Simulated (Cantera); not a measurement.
Charge: 1 mol CH₃Cl, 0.029 mol HCl, 0.12 mol H₂, equilibrated at 1177 °C and 120 Torr.

Equilibrium computed with Cantera from the NASA thermochemical tables; the gas is ideal and each condensed phase is pure. Candidate condensed phases: C, C₆H₆, C₇H₈, C₈H₁₈; 91 gas species. Kinetics and transport are ignored.

Base state: H₂ 0.521, HCl 0.479, CH₄ 0.000143, H 1.71e-5, Cl 1.28e-5 (mole fractions); condensed: C(graphite).

What changes in the equilibrium state with this change: CH₃Cl replaced by CHF₃?


| species | before | after |
|---|---|---|
| HF | 0 | 0.728 |
| CF₄ | 0 | 0.256 |
| HCl | 0.479 | 0.0138 |
| H₂ | 0.521 | 1.98e-8 |
| CClF₃ | 0 | 0.000597 |
| CH₄ | 0.000143 | <1e-9 |
| CF₂ | 0 | 2.49e-5 |
| Cl₂ | 1.53e-8 | 0.000334 |
| H | 1.71e-5 | 3.33e-9 |
| C(graphite), mol | 1.000 | 0.561 |
Gases not in the tables: C₂F₆ and larger saturated fluorocarbons.

What changes in the equilibrium state with this change: temperature from 1177 °C to 850 °C?


| species | before | after |
|---|---|---|
| H₂ | 0.521 | 0.519 |
| HCl | 0.479 | 0.479 |
| CH₄ | 0.000143 | 0.00126 |
| H | 1.71e-5 | 7.70e-8 |
| Cl | 1.28e-5 | 6.31e-8 |
| C(graphite), mol | 1.000 | 0.997 |
